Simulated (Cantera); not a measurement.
A Cantera script and what it prints.

```python
import numpy as np
import cantera as ct

gas_names = """
    O2 CO2
""".split()
cond_names = """
    Mg(cr) MgCO3(s) MgO(s)
""".split()


def load(file, names, dense=False):
    # The tables refer to 1 bar. Condensed volumes are neglected.
    table = {s.name: s for s in ct.Species.list_from_file(file)}
    out = []
    for n in names:
        d = dict(table[n].input_data)
        d["thermo"] = dict(d["thermo"], **{"reference-pressure": 1e5})
        if dense:
            d["equation-of-state"] = {"model": "constant-volume", "density": "1e6 g/cm^3"}
        out.append(ct.Species.from_dict(d))
    return out


species = {s.name: s for s in load("nasa_gas.yaml", gas_names) + load("nasa_condensed.yaml", cond_names)}
T = 600
g = {n: (s.thermo.h(T) - T * s.thermo.s(T)) / (ct.gas_constant * T * np.log(10)) for n, s in species.items()}
valid = cond_names  # the entries whose range holds T


def stable(la, lb):
    # potentials (over RT ln 10) of the two non-metals from log10 p(O2) and log10 p(CO2) in bar
    mu = {}
    mu["O"] = (g["O2"] + la) / 2
    mu["C"] = (g["CO2"] + lb - 2 * mu["O"]) / 1
    cost = {}
    for n in valid:
        c = species[n].composition
        cost[n] = (g[n] - sum(c.get(e, 0) * m for e, m in mu.items())) / c["Mg"]
    return min(cost, key=cost.get)


results = []
for lb in [1, -2.4, -5.9, -9.3, -12.8, -16.2, -19.7, -23.1, -26.6, -30]:
    row = [stable(la, lb) for la in [-72, -66.5, -60.9, -55.4, -49.8, -44.3, -38.8, -33.2, -27.7, -22.2, -16.6, -11.1, -5.5, 0]]
    results.append(row)
    print(f"{lb:6.1f}  " + " ".join(f"{valid.index(n):x}" for n in row))
print("key: " + ", ".join(f"{i:x} {n}" for i, n in enumerate(valid)))
```

Result:

```
   1.0  1 1 1 1 1 1 1 1 1 1 1 1 1 1
  -2.4  2 2 2 2 2 2 2 2 2 2 2 2 2 2
  -5.9  2 2 2 2 2 2 2 2 2 2 2 2 2 2
  -9.3  2 2 2 2 2 2 2 2 2 2 2 2 2 2
 -12.8  2 2 2 2 2 2 2 2 2 2 2 2 2 2
 -16.2  2 2 2 2 2 2 2 2 2 2 2 2 2 2
 -19.7  2 2 2 2 2 2 2 2 2 2 2 2 2 2
 -23.1  2 2 2 2 2 2 2 2 2 2 2 2 2 2
 -26.6  2 2 2 2 2 2 2 2 2 2 2 2 2 2
 -30.0  2 2 2 2 2 2 2 2 2 2 2 2 2 2
key: 0 Mg(cr), 1 MgCO3(s), 2 MgO(s)
```

Cantera with NASA thermochemical tables; ideal gases at 1 bar, condensed phases pure. Part of the grid cannot be reached: there another gas would pass 10 bar, or a non-metal would condense.
